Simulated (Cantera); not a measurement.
Standard-state values (1 bar) from the NASA 1993 polynomials, evaluated with Cantera. Values are per mole of reaction as written; species without (g) are pure solids or liquids, kept so even where they would boil at 1 bar.

4 Ti₃O₅ + O(g) = 3 Ti₄O₇

| T (K) | ΔH° (kJ) | ΔS° (J/K) | ΔG° (kJ) | log10 K | condensed phases |
|---|---|---|---|---|---|
| 923 | [?] | [?] | [?] | [?] | Ti₃O₅(s), Ti₄O₇(s) |
| 1123 | -662.6 | -183.6 | -456.4 | 21.23 | Ti₃O₅(s), Ti₄O₇(s) |
| 1323 | -662.1 | -183.1 | -419.8 | 16.58 | Ti₃O₅(s), Ti₄O₇(s) |
| 1523 | -666.7 | -186.3 | -382.9 | 13.13 | Ti₃O₅(s), Ti₄O₇(s) |
| 1723 | -676.9 | -192.6 | -345.1 | 10.46 | Ti₃O₅(s), Ti₄O₇(s) |
| 1923 | -692.8 | -201.3 | -305.8 | 8.31 | Ti₃O₅(s), Ti₄O₇(s) |
| 2123 | -698.2 | -187.0 | -301.3 | 7.41 | Ti₃O₅(l), Ti₄O₇(l) |
| 2323 | -695.7 | -185.8 | -264.0 | 5.94 | Ti₃O₅(l), Ti₄O₇(l) |
| 2523 | -693.1 | -184.8 | -226.9 | 4.70 | Ti₃O₅(l), Ti₄O₇(l) |
| 2723 | [?] | [?] | [?] | [?] | Ti₃O₅(l), Ti₄O₇(l) |
| 2923 | [?] | [?] | [?] | [?] | Ti₃O₅(l), Ti₄O₇(l) |

Task: What belongs in the gaps?

Result: 
- 923, ΔH° (kJ): -667.5
- 923, ΔS° (J/K): -188.4
- 923, ΔG° (kJ): -493.6
- 923, log10 K: 27.93
- 2723, ΔH° (kJ): -690.6
- 2723, ΔS° (J/K): -183.8
- 2723, ΔG° (kJ): -190.1
- 2723, log10 K: 3.65
- 2923, ΔH° (kJ): -688.1
- 2923, ΔS° (J/K): -182.9
- 2923, ΔG° (kJ): -153.4
- 2923, log10 K: 2.74
